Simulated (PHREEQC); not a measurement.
PHREEQC input (ion-association model, wateq4f.dat):

```
SOLUTION 1
  temp 25
  units mmol/kgw
  pH 7 charge
  F 10.2
  K 2.8
  Cl 6.8
END
```

Output (species under 1e-12 mol/kgw left out):

```
Initial solution 1.

-----------------------------Solution composition------------------------------

	Elements           Molality       Moles

	Cl                6.800e-03   6.800e-03
	F                 1.020e-02   1.020e-02
	K                 2.800e-03   2.800e-03

----------------------------Description of solution----------------------------

                                       pH  =   2.311      Charge balance
                                       pe  =   4.000
                        Activity of water  =   1.000
                 Ionic strength (mol/kgw)  =   8.115e-03
                       Mass of water (kg)  =   1.000e+00
                 Total alkalinity (eq/kg)  =  -1.420e-02
                       Temperature (°C)  =  25.00
                  Electrical balance (eq)  =   1.464e-13
 Percent error, 100*(Cat-|An|)/(Cat+|An|)  =   0.00
                               Iterations  =   7
                                  Total H  = 1.110266e+02
                                  Total O  = 5.550622e+01

----------------------------Distribution of species----------------------------

                                               Log       Log       Log    mole V
   Species          Molality    Activity  Molality  Activity     Gamma  cm³/mol

   H+              5.315e-03   4.889e-03    -2.274    -2.311    -0.036      0.00
   OH-             2.253e-12   2.047e-12   -11.647   -11.689    -0.042     (0)
   H2O             5.551e+01   9.996e-01     1.744    -0.000     0.000     18.07
Cl            6.800e-03
   Cl-             6.800e-03   6.180e-03    -2.167    -2.209    -0.042     (0)
F             1.020e-02
   HF              8.469e-03   8.485e-03    -2.072    -2.071     0.001     (0)
   F-              1.274e-03   1.157e-03    -2.895    -2.937    -0.042     (0)
   H2F2            1.873e-04   1.876e-04    -3.728    -3.727     0.001     (0)
   HF2-            4.146e-05   3.767e-05    -4.382    -4.424    -0.042     (0)
K             2.800e-03
   K+              2.800e-03   2.545e-03    -2.553    -2.594    -0.042     (0)

------------------------------Saturation indices-------------------------------

  Phase               SI** log IAP   log K(298 K,   1 atm)

  H2(g)           -12.62    -15.77   -3.15  H2
  H2O(g)           -1.51     -0.00    1.51  H2O
  O2(g)           -57.94    -60.84   -2.89  O2

**For a gas, SI = log10(fugacity). Fugacity = pressure * phi / 1 atm.
  For ideal gases, phi = 1.
```

No solid was allowed to form. Rows of some solids may be left out of the saturation table. The pe isn't typed and stays at its default of 4, so the indices of metals, sulfur and redox gases mean little.
